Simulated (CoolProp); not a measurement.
The fluid at 293.15 K and 1.72 MPa (gas) is heated at constant pressure to 340.7 K. The same conditions are run with several fluids, on thermodynamics alone (safety and materials aside).

Model: reference Helmholtz-energy equation of state of each fluid (nitrogen: Span 2000; hydrogen chloride: Thol 2018; CHF3 (R23): Penoncello 2003; CH3F (R41): Lemmon 2006; ethane: Bücker 2006), in CoolProp.

### Question
Rank nitrogen, hydrogen chloride, CHF3 (R23), CH3F (R41), ethane by heat (kJ/kg), highest first.

### Answer
ethane (98.2), CH3F (R41) (68.5), nitrogen (50.6), hydrogen chloride (46.5), CHF3 (R23) (42.5)

```tsv
fluid	final density (kg/m³)
nitrogen	17.0
hydrogen chloride	23.8
CHF3 (R23)	46.5
CH3F (R41)	22.8
ethane	20.0
```
